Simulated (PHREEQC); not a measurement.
PHREEQC input (ion-association model, phreeqc.dat):

```
SOLUTION 1
  temp 10
  units mol/kgw
  pH 7 charge
  F 0.047
  Si 0.005
  B 0.00081
END
```

Output (species under 1e-08 mol/kgw left out):

```
Initial solution 1.

-----------------------------Solution composition------------------------------

	Elements           Molality       Moles

	B                 8.100e-04   8.100e-04
	F                 4.700e-02   4.700e-02
	Si                5.000e-03   5.000e-03

----------------------------Description of solution----------------------------

                                       pH  =   1.967      Charge balance
                                       pe  =   4.000
    Specific Conductance (µS/cm,  10°C)  = 2662
                        Density (g/cm³)  =   1.00041
                               Volume (L)  =   1.00065
                        Activity of water  =   0.999
                 Ionic strength (mol/kgw)  =   1.701e-02
                       Mass of water (kg)  =   1.000e+00
                 Total alkalinity (eq/kg)  =  -4.700e-02
                       Temperature (°C)  =  10.00
                  Electrical balance (eq)  =  -4.988e-13
 Percent error, 100*(Cat-|An|)/(Cat+|An|)  =  -0.00
                               Iterations  =  12
                                  Total H  = 1.110371e+02
                                  Total O  = 5.550624e+01

----------------------------Distribution of species----------------------------

                                               Log       Log       Log    mole V
   Species          Molality    Activity  Molality  Activity     Gamma  cm³/mol

   H+              1.201e-02   1.078e-02    -1.921    -1.967    -0.047      0.00
   H2O             5.551e+01   9.995e-01     1.744    -0.000     0.000     18.02
B             8.100e-04
   BF4-            7.892e-04   6.955e-04    -3.103    -3.158    -0.055     (0)
   BF3OH-          1.740e-05   1.533e-05    -4.760    -4.814    -0.055     (0)
   H3BO3           2.349e-06   2.358e-06    -5.629    -5.628     0.002     37.81
   BF2(OH)2-       1.090e-06   9.602e-07    -5.963    -6.018    -0.055     (0)
F             4.700e-02
   HF              1.254e-02   1.259e-02    -1.902    -1.900     0.002     11.64
   SiF6-2          5.000e-03   3.054e-03    -2.301    -2.515    -0.214     41.50
   F-              1.152e-03   1.012e-03    -2.939    -2.995    -0.057     -1.60
   BF4-            7.892e-04   6.955e-04    -3.103    -3.158    -0.055     (0)
   HF2-            4.794e-05   4.224e-05    -4.319    -4.374    -0.055     21.17
   BF3OH-          1.740e-05   1.533e-05    -4.760    -4.814    -0.055     (0)
   BF2(OH)2-       1.090e-06   9.602e-07    -5.963    -6.018    -0.055     (0)
Si            5.000e-03
   SiF6-2          5.000e-03   3.054e-03    -2.301    -2.515    -0.214     41.50
   H4SiO4          3.243e-08   3.256e-08    -7.489    -7.487     0.002     53.67

------------------------------Saturation indices-------------------------------

  Phase               SI** log IAP   log K(283 K,   1 atm)

  Chalcedony       -3.75     -7.49   -3.73  SiO2
  H2(g)           -11.96    -15.02   -3.05  H2
  H2O(g)           -1.91     -0.00    1.91  H2O
  O2(g)           -64.68    -67.44   -2.77  O2
  Quartz           -3.27     -7.49   -4.21  SiO2
  SiO2(a)          -4.65     -7.49   -2.84  SiO2

**For a gas, SI = log10(fugacity). Fugacity = pressure * phi / 1 atm.
  For ideal gases, phi = 1.
```

Precipitation was switched off in this run. At this temperature some constants are extrapolated from 25 °C, and those without enthalpy data are left unchanged. SiF6-2 is the database's only silicon fluoride. Real BF4- forms and hydrolyses slowly; the run takes it at equilibrium. Rows of some solids may be left out of the saturation table. The pe isn't typed and stays at its default of 4, so the indices of metals, sulfur and redox gases mean little. The printed conductance leaves out ions that have no diffusion coefficient in the database. Solids whose constants lack an enthalpy keep their 25 °C log K in the table.
